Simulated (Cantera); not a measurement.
Stirred combustor or abatement burner

A perfectly stirred reactor is fed with 6.94 % C2H4, 19.6 % O2, 73.5 % N2, equivalence ratio 1.1, at 760 Torr; it is adiabatic with a 673 K inlet, and is followed from long to short residence time, starting on the burning branch (τ in s: 0.1, 0.049, 0.024, 0.011, 0.0055, 0.0027, 0.0013, 0.00062, 0.0003, 0.00014, 6.9e-05).

Model: GRI-Mech 3.0 (53 species, 325 reactions), integrated in Cantera. GRI-Mech 3.0 was tuned for natural gas; its chemistry of ethylene as a main component is partial and can be far from experiment.

```csv
τ (s),T (K),x C2H4,x O2,x NO,x HCN,x H2O2
0.10,2534,4.02e-7,0.00948,0.00447,2.02e-7,8.85e-8
0.049,2529,8.03e-7,0.00983,0.00413,3.65e-7,8.88e-8
0.024,2519,1.58e-6,0.0105,0.00361,6.04e-7,8.91e-8
0.011,2500,3.20e-6,0.0116,0.00285,9.07e-7,8.91e-8
0.0055,2469,5.80e-6,0.0132,0.00210,1.12e-6,8.95e-8
0.0027,2422,1.04e-5,0.0153,0.00138,1.22e-6,9.22e-8
0.0013,2360,1.87e-5,0.0178,0.000820,1.24e-6,1.01e-7
0.00062,2292,3.46e-5,0.0204,0.000467,1.33e-6,1.16e-7
0.00030,2225,6.56e-5,0.0229,0.000279,1.59e-6,1.39e-7
0.00014,2159,0.000136,0.0259,0.000174,2.21e-6,1.69e-7
6.9e-5,2100,0.000288,0.0298,0.000116,3.36e-6,2.06e-7
```
x: mole fraction; the columns are a selection and need not sum to one.
